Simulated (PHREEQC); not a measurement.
PHREEQC input (ion-association model, phreeqc.dat):

```
SOLUTION 1
  temp 20
  units mol/kgw
  pH 7 charge
  Br 0.089
  Na 0.089
  K 0.16
END
```

Output (species under 1e-08 mol/kgw left out):

```
Initial solution 1.

-----------------------------Solution composition------------------------------

	Elements           Molality       Moles

	Br                8.900e-02   8.900e-02
	K                 1.600e-01   1.600e-01
	Na                8.900e-02   8.900e-02

----------------------------Description of solution----------------------------

                                       pH  =  13.212      Charge balance
                                       pe  =   4.000
    Specific Conductance (µS/cm,  20°C)  = 37535
                        Density (g/cm³)  =   1.01328
                               Volume (L)  =   1.00479
                        Activity of water  =   0.992
                 Ionic strength (mol/kgw)  =   2.490e-01
                       Mass of water (kg)  =   1.000e+00
                 Total alkalinity (eq/kg)  =   1.600e-01
                       Temperature (°C)  =  20.00
                  Electrical balance (eq)  =  -2.548e-14
 Percent error, 100*(Cat-|An|)/(Cat+|An|)  =  -0.00
                               Iterations  =  11
                                  Total H  = 1.111724e+02
                                  Total O  = 5.566622e+01

----------------------------Distribution of species----------------------------

                                               Log       Log       Log    mole V
   Species          Molality    Activity  Molality  Activity     Gamma  cm³/mol

   OH-             1.600e-01   1.106e-01    -0.796    -0.956    -0.161     -3.64
   H2O             5.551e+01   9.915e-01     1.744    -0.004     0.000     18.05
Br            8.900e-02
   Br-             8.900e-02   6.027e-02    -1.051    -1.220    -0.169     24.71
K             1.600e-01
   K+              1.600e-01   1.115e-01    -0.796    -0.953    -0.157      9.21
Na            8.900e-02
   Na+             8.900e-02   6.583e-02    -1.051    -1.182    -0.131     -1.13

------------------------------Saturation indices-------------------------------

  Phase               SI** log IAP   log K(293 K,   1 atm)

  H2(g)           -34.46    -37.55   -3.09  H2
  H2O(g)           -1.64     -0.00    1.63  H2O
  O2(g)           -16.07    -18.92   -2.85  O2

**For a gas, SI = log10(fugacity). Fugacity = pressure * phi / 1 atm.
  For ideal gases, phi = 1.
```

Precipitation was switched off in this run. Rows of some solids may be left out of the saturation table. The pe isn't typed and stays at its default of 4, so the indices of metals, sulfur and redox gases mean little.
